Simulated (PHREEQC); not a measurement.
Consider water at 25 °C with 0.002 mol/kgw NaAlO2. Closed to the air; pH follows from the charge balance.

Equilibrium calculation in PHREEQC: ion-association model, phreeqc.dat.

Q: Give the saturation index SI = log(IAP/K) of Gibbsite (Al(OH)3), Al(OH)3(a) (Al(OH)3), before anything precipitates. Which could form?

A: Gibbsite +3.34; Al(OH)3(a) +0.65. Supersaturated: Gibbsite, Al(OH)3(a). (pH 8.50.)
